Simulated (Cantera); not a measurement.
A perfectly stirred reactor is fed with 5.61 % C2H4, 19.8 % O2, 74.6 % N2, equivalence ratio 0.85, at 270 Torr; it is adiabatic with a 373 K inlet, and is followed from long to short residence time, starting on the burning branch (τ in s: 0.48, 0.16, 0.051, 0.017, 0.0054, 0.0018, 0.00058, 0.00019, 6.1e-05, 2e-05, 6.5e-06).

Model: GRI-Mech 3.0 (53 species, 325 reactions), integrated in Cantera. GRI-Mech 3.0 was tuned for natural gas; its chemistry of ethylene as a main component is partial and can be far from experiment.

Problem. Predict: blow-out, bracketed by the residence times tried; x(C2H4) at τ = 0.480 s; x(O2) at τ = 0.480 s; x(C2H2) at τ = 0.480 s; x(C2H) at τ = 0.480 s; x(HO2) at τ = 0.480 s; x(C2H4) at τ = 1.80 ms; x(O2) at τ = 1.80 ms; x(C2H2) at τ = 1.80 ms; x(C2H) at τ = 1.80 ms; x(HO2) at τ = 1.80 ms.

Solution. 
```
Quantity                                                                       Result
------------------------------------------------  -----------------------------------
blow-out, bracketed by the residence times tried  burning at 0.190 ms, out at 61.0 µs
x(C2H4) at τ = 0.480 s                                                        5.50e-7
x(O2) at τ = 0.480 s                                                           0.0315
x(C2H2) at τ = 0.480 s                                                        4.30e-7
x(C2H) at τ = 0.480 s                                                         4.73e-9
x(HO2) at τ = 0.480 s                                                         1.30e-6
x(C2H4) at τ = 1.80 ms                                                        4.32e-5
x(O2) at τ = 1.80 ms                                                           0.0444
x(C2H2) at τ = 1.80 ms                                                        1.20e-5
x(C2H) at τ = 1.80 ms                                                         1.27e-7
x(HO2) at τ = 1.80 ms                                                         4.34e-6
```
